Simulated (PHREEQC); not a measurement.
PHREEQC input (ion-association model, phreeqc.dat):

```
SOLUTION 1
  temp 25
  units mol/kgw
  pH 7 charge
  K 0.7
  Si 7e-06
  B 9e-05
END
```

Output:

```
Initial solution 1.

-----------------------------Solution composition------------------------------

	Elements           Molality       Moles

	B                 9.000e-05   9.000e-05
	K                 7.000e-01   7.000e-01
	Si                7.000e-06   7.000e-06

----------------------------Description of solution----------------------------

                                       pH  =  13.633      Charge balance
                                       pe  =   4.000
    Specific Conductance (µS/cm,  25°C)  = 128274
                        Density (g/cm³)  =   1.03110
                               Volume (L)  =   1.00793
                        Activity of water  =   0.976
                 Ionic strength (mol/kgw)  =   7.000e-01
                       Mass of water (kg)  =   1.000e+00
                 Total alkalinity (eq/kg)  =   7.000e-01
                       Temperature (°C)  =  25.00
                  Electrical balance (eq)  =  -6.084e-14
 Percent error, 100*(Cat-|An|)/(Cat+|An|)  =  -0.00
                               Iterations  =  12
                                  Total H  = 1.117125e+02
                                  Total O  = 5.620641e+01

----------------------------Distribution of species----------------------------

                                               Log       Log       Log    mole V
   Species          Molality    Activity  Molality  Activity     Gamma  cm³/mol

   OH-             6.999e-01   4.242e-01    -0.155    -0.372    -0.218     -2.59
   H+              3.091e-14   2.329e-14   -13.510   -13.633    -0.123      0.00
   H2O             5.551e+01   9.762e-01     1.744    -0.010     0.000     18.07
B             9.000e-05
   H2BO3-          9.000e-05   6.745e-05    -4.046    -4.171    -0.125     (0)
   H3BO3           2.324e-09   2.731e-09    -8.634    -8.564     0.070     39.23
H(0)          6.539e-39
   H2              3.270e-39   3.842e-39   -38.485   -38.415     0.070     28.61
K             7.000e-01
   K+              7.000e-01   4.346e-01    -0.155    -0.362    -0.207      9.68
O(0)          4.582e-16
   O2              2.291e-16   2.692e-16   -15.640   -15.570     0.070     30.40
Si            7.000e-06
   H2SiO4-2        6.293e-06   1.293e-06    -5.201    -5.888    -0.687     (0)
   H3SiO4-         7.073e-07   4.429e-07    -6.150    -6.354    -0.203     28.73
   H4SiO4          5.956e-11   6.997e-11   -10.225   -10.155     0.070     52.08

------------------------------Saturation indices-------------------------------

  Phase               SI** log IAP   log K(298 K,   1 atm)

  Chalcedony       -6.58    -10.13   -3.55  SiO2
  H2(g)           -35.31    -38.42   -3.10  H2
  H2O(g)           -1.51     -0.01    1.50  H2O
  O2(g)           -12.68    -15.57   -2.89  O2
  Quartz           -6.15    -10.13   -3.98  SiO2
  SiO2(a)          -7.42    -10.13   -2.71  SiO2

**For a gas, SI = log10(fugacity). Fugacity = pressure * phi / 1 atm.
  For ideal gases, phi = 1.
```

No solid was allowed to form. Species that the database lacks are ignored. Rows of some solids may be left out of the saturation table. The pe isn't typed and stays at its default of 4, so the indices of metals, sulfur and redox gases mean little.
